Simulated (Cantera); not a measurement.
A perfectly stirred reactor is fed with C₂H₆ : O₂ : N₂ = 1 : 2.69 : 19.9 (molar parts), at 4.24 atm; it is adiabatic with a 750 K inlet, and is followed from long to short residence time, starting on the burning branch (τ in s: 0.31, 0.1, 0.033, 0.011, 0.0034, 0.0011, 0.00035, 0.00011, 3.7e-05, 1.2e-05, 3.9e-06).

Computed with Cantera and GRI-Mech 3.0 (53 species, 325 reactions).

Q: What does this change do: 1.4 parts H2 added?

A: 
```json
[
 {"quantity": "blow-out, bracketed by the residence times tried", "before": "burning at 0.350 ms, out at 0.110 ms", "after": "burning at 0.350 ms, out at 0.110 ms"},
 {"quantity": "x(C₂H₆) at τ = 0.310 s", "before": "8.12e-7", "after": "1.88e-6"},
 {"quantity": "x(O₂) at τ = 0.310 s", "before": "0.000102", "after": "0.000118"},
 {"quantity": "x(O) at τ = 0.310 s", "before": "1.12e-7", "after": "3.61e-8"},
 {"quantity": "x(C₂H₄) at τ = 0.310 s", "before": "3.61e-6", "after": "1.61e-5"},
 {"quantity": "x(C₂H₂) at τ = 0.310 s", "before": "0.000264", "after": "0.00139"},
 {"quantity": "x(C₂H₆) at τ = 1.10 ms", "before": "7.39e-5", "after": "0.000179"},
 {"quantity": "x(O₂) at τ = 1.10 ms", "before": "0.00343", "after": "0.00547"},
 {"quantity": "x(O) at τ = 1.10 ms", "before": "1.61e-5", "after": "6.10e-6"},
 {"quantity": "x(C₂H₄) at τ = 1.10 ms", "before": "0.000191", "after": "0.000576"},
 {"quantity": "x(C₂H₂) at τ = 1.10 ms", "before": "0.00118", "after": "0.00356"}
]
```

Q: What does this change do: pressure from 4.24 atm to 6.91 atm?

A: 
| quantity | before | after |
|---|---|---|
| blow-out, bracketed by the residence times tried | burning at 0.350 ms, out at 0.110 ms | burning at 0.350 ms, out at 0.110 ms |
| x(C₂H₆) at τ = 0.310 s | 8.12e-7 | 7.32e-7 |
| x(O₂) at τ = 0.310 s | 0.000102 | 8.77e-5 |
| x(O) at τ = 0.310 s | 1.12e-7 | 6.11e-8 |
| x(C₂H₄) at τ = 0.310 s | 3.61e-6 | 3.64e-6 |
| x(C₂H₂) at τ = 0.310 s | 0.000264 | 0.000273 |
| x(C₂H₆) at τ = 1.10 ms | 7.39e-5 | 8.19e-5 |
| x(O₂) at τ = 1.10 ms | 0.00343 | 0.00365 |
| x(O) at τ = 1.10 ms | 1.61e-5 | 8.25e-6 |
| x(C₂H₄) at τ = 1.10 ms | 0.000191 | 0.000241 |
| x(C₂H₂) at τ = 1.10 ms | 0.00118 | 0.00153 |

Q: What does this change do: pressure from 4.24 atm to 5.33 atm?

A: 
```
quantity                                                                        before                                 after
------------------------------------------------  ------------------------------------  ------------------------------------
blow-out, bracketed by the residence times tried  burning at 0.350 ms, out at 0.110 ms  burning at 0.350 ms, out at 0.110 ms
x(C₂H₆) at τ = 0.310 s                                                         8.12e-7                               7.76e-7
x(O₂) at τ = 0.310 s                                                          0.000102                               9.60e-5
x(O) at τ = 0.310 s                                                            1.12e-7                               8.38e-8
x(C₂H₄) at τ = 0.310 s                                                         3.61e-6                               3.64e-6
x(C₂H₂) at τ = 0.310 s                                                        0.000264                              0.000271
x(C₂H₆) at τ = 1.10 ms                                                         7.39e-5                               7.82e-5
x(O₂) at τ = 1.10 ms                                                           0.00343                               0.00356
x(O) at τ = 1.10 ms                                                            1.61e-5                               1.17e-5
x(C₂H₄) at τ = 1.10 ms                                                        0.000191                              0.000217
x(C₂H₂) at τ = 1.10 ms                                                         0.00118                               0.00136
```
